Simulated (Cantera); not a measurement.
An adiabatic, constant-volume homogeneous reactor starts with C2H4 : O2 : N2 = 1 : 1.5 : 5.64 (molar parts), at 1500 K and 0.661 atm. Integrator tolerance rtol = 1e-08.

Detailed kinetics in Cantera: GRI-Mech 3.0 (53 species, 325 reactions). GRI-Mech 3.0 was tuned for natural gas; its chemistry of ethylene as a main component is partial and can be far from experiment. Above 3000 K some thermodynamic fits are extrapolated.

What does this change do: constant pressure in place of constant volume?


| quantity | before | after |
|---|---|---|
| time of steepest temperature rise | 40.5 µs | 45.2 µs |
| temperature at 9.00 s | 2971 K | 2722 K |
| equilibrium temperature | 2971 K | 2722 K |
| x(C2H4) at 9.00 s | <1e-12 (gas-phase equilibrium <1e-12) | <1e-12 (gas-phase equilibrium <1e-12) |
| x(O2) at 9.00 s | 0.000459 (gas-phase equilibrium 0.000459) | 0.000181 (gas-phase equilibrium 0.000181) |
| x(HCN) at 9.00 s | 2.29e-7 (gas-phase equilibrium 2.29e-7) | 9.52e-8 (gas-phase equilibrium 9.52e-8) |
| x(HO2) at 9.00 s | 3.87e-7 (gas-phase equilibrium 3.87e-7) | 9.72e-8 (gas-phase equilibrium 9.72e-8) |
| x(CH2O) at 9.00 s | 1.30e-8 (gas-phase equilibrium 1.30e-8) | 5.60e-9 (gas-phase equilibrium 5.60e-9) |
| x(C2H2) at 9.00 s | <1e-12 (gas-phase equilibrium <1e-12) | <1e-12 (gas-phase equilibrium <1e-12) |

What does this change do: N2 5.64 to 7.8 parts?


```json
[
 {"quantity": "time of steepest temperature rise", "before": "40.5 µs", "after": "48.6 µs"},
 {"quantity": "temperature at 9.00 s", "before": "2971 K", "after": "2827 K"},
 {"quantity": "equilibrium temperature", "before": "2971 K", "after": "2827 K"},
 {"quantity": "x(C2H4) at 9.00 s", "before": "<1e-12 (gas-phase equilibrium <1e-12)", "after": "<1e-12 (gas-phase equilibrium <1e-12)"},
 {"quantity": "x(O2) at 9.00 s", "before": "0.000459 (gas-phase equilibrium 0.000459)", "after": "0.000187 (gas-phase equilibrium 0.000187)"},
 {"quantity": "x(HCN) at 9.00 s", "before": "2.29e-7 (gas-phase equilibrium 2.29e-7)", "after": "1.65e-7 (gas-phase equilibrium 1.65e-7)"},
 {"quantity": "x(HO2) at 9.00 s", "before": "3.87e-7 (gas-phase equilibrium 3.87e-7)", "after": "1.36e-7 (gas-phase equilibrium 1.36e-7)"},
 {"quantity": "x(CH2O) at 9.00 s", "before": "1.30e-8 (gas-phase equilibrium 1.30e-8)", "after": "8.21e-9 (gas-phase equilibrium 8.22e-9)"},
 {"quantity": "x(C2H2) at 9.00 s", "before": "<1e-12 (gas-phase equilibrium <1e-12)", "after": "<1e-12 (gas-phase equilibrium <1e-12)"}
]
```
